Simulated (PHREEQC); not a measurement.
PHREEQC input (ion-association model, phreeqc.dat):

```
SOLUTION 1
  temp 25
  units mol/kgw
  pH 7 charge
  F 0.15
  Na 0.15
END
```

Output (species under 1e-10 mol/kgw left out):

```
Initial solution 1.

-----------------------------Solution composition------------------------------

	Elements           Molality       Moles

	F                 1.500e-01   1.500e-01
	Na                1.500e-01   1.500e-01

----------------------------Description of solution----------------------------

                                       pH  =   8.119      Charge balance
                                       pe  =   4.000
    Specific Conductance (µS/cm,  25°C)  = 12203
                        Density (g/cm³)  =   1.00356
                               Volume (L)  =   1.00272
                        Activity of water  =   0.995
                 Ionic strength (mol/kgw)  =   1.436e-01
                       Mass of water (kg)  =   1.000e+00
                 Total alkalinity (eq/kg)  =  -1.089e-12
                       Temperature (°C)  =  25.00
                  Electrical balance (eq)  =  -1.122e-10
 Percent error, 100*(Cat-|An|)/(Cat+|An|)  =  -0.00
                               Iterations  =   5
                                  Total H  = 1.110124e+02
                                  Total O  = 5.550622e+01

----------------------------Distribution of species----------------------------

                                               Log       Log       Log    mole V
   Species          Molality    Activity  Molality  Activity     Gamma  cm³/mol

   OH-             1.807e-06   1.325e-06    -5.743    -5.878    -0.135     -3.62
   H+              9.374e-09   7.599e-09    -8.028    -8.119    -0.091      0.00
   H2O             5.551e+01   9.950e-01     1.744    -0.002     0.000     18.07
F             1.500e-01
   F-              1.436e-01   1.053e-01    -0.843    -0.978    -0.135     -0.99
   NaF             6.438e-03   6.654e-03    -2.191    -2.177     0.014      7.26
   HF              1.161e-06   1.200e-06    -5.935    -5.921     0.014     12.50
   HF2-            6.365e-07   4.848e-07    -6.196    -6.314    -0.118     22.39
Na            1.500e-01
   Na+             1.436e-01   1.098e-01    -0.843    -0.959    -0.116     -1.01
   NaF             6.438e-03   6.654e-03    -2.191    -2.177     0.014      7.26

------------------------------Saturation indices-------------------------------

  Phase               SI** log IAP   log K(298 K,   1 atm)

  H2(g)           -24.29    -27.39   -3.10  H2
  H2O(g)           -1.50     -0.00    1.50  H2O
  O2(g)           -34.72    -37.61   -2.89  O2

**For a gas, SI = log10(fugacity). Fugacity = pressure * phi / 1 atm.
  For ideal gases, phi = 1.
```

This is a speciation only: nothing precipitates in the calculation. Rows of some solids may be left out of the saturation table. The pe isn't typed and stays at its default of 4, so the indices of metals, sulfur and redox gases mean little.
